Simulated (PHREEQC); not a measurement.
PHREEQC input (ion-association model, wateq4f.dat):

```
SOLUTION 1
  temp 25
  units mol/kgw
  pH 7 charge
  B 0.08
  F 0.32
  Cu(2) 0.04
  Cl 0.11
  Na 0.11
END
```

Output (species under 1e-08 mol/kgw left out):

```
Initial solution 1.

-----------------------------Solution composition------------------------------

	Elements           Molality       Moles

	B                 8.000e-02   8.000e-02
	Cl                1.100e-01   1.100e-01
	Cu(2)             4.000e-02   4.000e-02
	F                 3.200e-01   3.200e-01
	Na                1.100e-01   1.100e-01

----------------------------Description of solution----------------------------

                                       pH  =   2.680      Charge balance
                                       pe  =   4.000
                        Activity of water  =   0.994
                 Ionic strength (mol/kgw)  =   2.246e-01
                       Mass of water (kg)  =   1.000e+00
                 Total alkalinity (eq/kg)  =  -2.400e-01
                       Temperature (°C)  =  25.00
                  Electrical balance (eq)  =   1.885e-10
 Percent error, 100*(Cat-|An|)/(Cat+|An|)  =   0.00
                               Iterations  =  11
                                  Total H  = 1.110311e+02
                                  Total O  = 5.551556e+01

----------------------------Distribution of species----------------------------

                                               Log       Log       Log    mole V
   Species          Molality    Activity  Molality  Activity     Gamma  cm³/mol

   H+              2.632e-03   2.087e-03    -2.580    -2.680    -0.101      0.00
   H2O             5.551e+01   9.941e-01     1.744    -0.003     0.000     18.07
B             8.000e-02
   BF4-            7.394e-02   4.953e-02    -1.131    -1.305    -0.174     (0)
   BF3OH-          4.011e-03   2.687e-03    -2.397    -2.571    -0.174     (0)
   H3BO3           1.236e-03   1.302e-03    -2.908    -2.885     0.022     (0)
   BF2(OH)2-       8.085e-04   5.416e-04    -3.092    -3.266    -0.174     (0)
   BF(OH)3-        1.668e-06   1.117e-06    -5.778    -5.952    -0.174     (0)
Cl            1.100e-01
   Cl-             1.066e-01   7.492e-02    -0.972    -1.125    -0.153     (0)
   CuCl+           3.242e-03   2.300e-03    -2.489    -2.638    -0.149     (0)
   CuCl2           8.789e-05   9.256e-05    -4.056    -4.034     0.022     (0)
   CuCl3-          3.467e-08   2.460e-08    -7.460    -7.609    -0.149     (0)
Cu(2)         4.000e-02
   Cu+2            3.607e-02   1.141e-02    -1.443    -1.943    -0.500     (0)
   CuCl+           3.242e-03   2.300e-03    -2.489    -2.638    -0.149     (0)
   CuF+            6.030e-04   4.474e-04    -3.220    -3.349    -0.130     (0)
   CuCl2           8.789e-05   9.256e-05    -4.056    -4.034     0.022     (0)
   CuOH+           7.656e-08   5.433e-08    -7.116    -7.265    -0.149     (0)
   CuCl3-          3.467e-08   2.460e-08    -7.460    -7.609    -0.149     (0)
F             3.200e-01
   BF4-            7.394e-02   4.953e-02    -1.131    -1.305    -0.174     (0)
   HF              6.406e-03   6.746e-03    -2.193    -2.171     0.022     (0)
   BF3OH-          4.011e-03   2.687e-03    -2.397    -2.571    -0.174     (0)
   F-              3.090e-03   2.155e-03    -2.510    -2.667    -0.156     (0)
   BF2(OH)2-       8.085e-04   5.416e-04    -3.092    -3.266    -0.174     (0)
   CuF+            6.030e-04   4.474e-04    -3.220    -3.349    -0.130     (0)
   H2F2            1.126e-04   1.186e-04    -3.948    -3.926     0.022     (0)
   NaF             9.548e-05   1.005e-04    -4.020    -3.998     0.022     (0)
   HF2-            7.997e-05   5.578e-05    -4.097    -4.254    -0.156     (0)
   BF(OH)3-        1.668e-06   1.117e-06    -5.778    -5.952    -0.174     (0)
Na            1.100e-01
   Na+             1.099e-01   8.108e-02    -0.959    -1.091    -0.132     (0)
   NaF             9.548e-05   1.005e-04    -4.020    -3.998     0.022     (0)

------------------------------Saturation indices-------------------------------

  Phase               SI** log IAP   log K(298 K,   1 atm)

  Atacamite        -4.32      3.02    7.34  Cu2(OH)3Cl
  Cu(OH)2          -5.23      3.41    8.64  Cu(OH)2
  CuF2             -6.66     -7.28   -0.62  CuF2
  CuF2:2H2O        -2.73     -7.28   -4.55  CuF2:2H2O
  H2(g)           -13.36    -16.51   -3.15  H2
  H2O(g)           -1.51     -0.00    1.51  H2O
  Halite           -3.80     -2.22    1.58  NaCl
  Melanothallite   -7.92     -4.19    3.73  CuCl2
  O2(g)           -56.47    -59.36   -2.89  O2
  Tenorite         -4.20      3.42    7.62  CuO

**For a gas, SI = log10(fugacity). Fugacity = pressure * phi / 1 atm.
  For ideal gases, phi = 1.
```

This is a speciation only: nothing precipitates in the calculation. Real BF4- forms and hydrolyses slowly; the run takes it at equilibrium. Rows of some solids may be left out of the saturation table. The pe isn't typed and stays at its default of 4, so the indices of metals, sulfur and redox gases mean little.
